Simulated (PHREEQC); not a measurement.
Part of a PHREEQC output (ion-association model, phreeqc.dat) (species under 1e-09 mol/kgw left out):

```
Initial solution 1.

-----------------------------Solution composition------------------------------

	Elements           Molality       Moles

	Cl                4.800e-03   4.800e-03
	F                 5.000e-03   5.000e-03
	N(-3)             1.000e-03   1.000e-03
	Na                4.800e-03   4.800e-03

----------------------------Description of solution----------------------------

                                       pH  =   3.211      Charge balance
                                       pe  =   4.000
    Specific Conductance (µS/cm,  70°C)  = 2077
                        Density (g/cm³)  =   0.97801
                               Volume (L)  =   1.02289
                        Activity of water  =   1.000
                 Ionic strength (mol/kgw)  =   6.465e-03
                       Mass of water (kg)  =   1.000e+00
                 Total alkalinity (eq/kg)  =  -4.000e-03
                       Temperature (°C)  =  70.00
                  Electrical balance (eq)  =   8.177e-18
 Percent error, 100*(Cat-|An|)/(Cat+|An|)  =   0.00
                               Iterations  =   8
                                  Total H  = 1.110204e+02
                                  Total O  = 5.550622e+01

----------------------------Distribution of species----------------------------

                                               Log       Log       Log    mole V
   Species          Molality    Activity  Molality  Activity     Gamma  cm³/mol

   H+              6.692e-04   6.158e-04    -3.174    -3.211    -0.036      0.00
   H2O             5.551e+01   9.997e-01     1.744    -0.000     0.000     18.43
Cl            4.800e-03
   Cl-             4.800e-03   4.370e-03    -2.319    -2.360    -0.041     17.83
F             5.000e-03
   HF              3.307e-03   3.312e-03    -2.481    -2.480     0.001     13.74
   F-              1.642e-03   1.494e-03    -2.785    -2.826    -0.041     -2.12
   HF2-            2.376e-05   2.165e-05    -4.624    -4.665    -0.040     22.55
   NaF             3.755e-06   3.761e-06    -5.425    -5.425     0.001      8.31
N(-3)         1.000e-03
   NH4+            1.000e-03   9.077e-04    -3.000    -3.042    -0.042     18.16
   NH3             1.306e-08   1.307e-08    -7.884    -7.884     0.001     24.63
Na            4.800e-03
   Na+             4.796e-03   4.375e-03    -2.319    -2.359    -0.040     -0.01
   NaF             3.755e-06   3.761e-06    -5.425    -5.425     0.001      8.31

------------------------------Saturation indices-------------------------------

  Phase               SI** log IAP   log K(343 K,   1 atm)

  H2(g)           -14.60    -17.74   -3.14  H2
  H2O(g)           -0.52     -0.00    0.51  H2O
  Halite           -6.32     -4.72    1.60  NaCl
  NH3(g)           -8.89     -7.88    1.00  NH3
  O2(g)           -41.19    -44.28   -3.09  O2

**For a gas, SI = log10(fugacity). Fugacity = pressure * phi / 1 atm.
  For ideal gases, phi = 1.
```

What share of the F does its main species hold, and what mean charge does dissolved F carry?

HF holds 66 % of the F; over all its species the charge per F is -0.33.

No solid was allowed to form. Away from 25 °C the constants follow the database's enthalpies or fits; those with neither stay at their 25 °C values. Rows of some solids may be left out of the saturation table. The pe isn't typed and stays at its default of 4, so the indices of metals, sulfur and redox gases mean little. Solids whose constants lack an enthalpy keep their 25 °C log K in the table.
